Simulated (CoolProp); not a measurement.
A single-stage vapour-compression cycle with the fluid: evaporating at 296.15 K (dew point), condensing at 340.15 K (bubble point), superheat 10 K, subcooling 8 K, compressor efficiency 0.9, no pressure losses. The same conditions are run with several fluids, on thermodynamics alone (safety and materials aside).

Computed with CoolProp (reference Helmholtz-energy equation of state of each fluid (R134a: Tillner-Roth 1994; R407C: Lemmon 2003; R152A: Outcalt 1996; R1234ze(Z): Akasaka 2019; 1-butene: Lemmon 2005; diethyl ether: Thol 2014)). Blends and air are pseudo-pure fits.

| fluid | cooling COP | pressure ratio | discharge temperature (K) | refrigerating effect (kJ/kg) | volumetric capacity (kJ/m³) |
|---|---|---|---|---|---|
| R134a | 4.89 | 3.16 | 355.4 | 136 | 3900 |
| R407C | 4.08 | 3.34 | 368.1 | 138 | 5320 |
| R152A | 5.08 | 3.14 | 363.1 | 226 | 3730 |
| R1234ze(Z) | 5.34 | 3.76 | 351.8 | 169 | 1330 |
| 1-butene | 5.27 | 3.21 | 350.3 | 292 | 1950 |
| diethyl ether | 5.40 | 4.28 | 343.6 | 299 | 594 |
